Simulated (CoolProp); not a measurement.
A single-stage vapour-compression cycle with the fluid: evaporating at 249.15 K (dew point), condensing at 284.15 K (bubble point), superheat 2 K, subcooling 8 K, compressor efficiency 0.9, no pressure losses. The same conditions are run with several fluids, on thermodynamics alone (safety and materials aside).

Computed with CoolProp (reference Helmholtz-energy equation of state of each fluid (R1234yf: Lemmon 2022; CHF3 (R23): Penoncello 2003; R236FA: Pan 2012; R1224YDZ: Akasaka 2023; R11: Jacobsen 1992; R115: Lemmon 2016)).

Task: Rank R1234yf, CHF3 (R23), R236FA, R1224YDZ, R11, R115 by cooling COP, highest first.

Result: R11 (6.04), R1224YDZ (5.97), R236FA (5.87), R1234yf (5.80), R115 (5.65), CHF3 (R23) (4.98)

```tsv
fluid	pressure ratio	discharge temperature (K)	refrigerating effect (kJ/kg)	volumetric capacity (kJ/m³)
R1234yf	3.53	287.8	145	1070
CHF3 (R23)	2.71	309.1	138	7170
R236FA	4.64	285.5	140	372
R1224YDZ	5.13	291.6	159	195
R11	4.94	304.9	176	149
R115	3.22	284.1	93.8	1420
```

The compression ends wet for: R115.
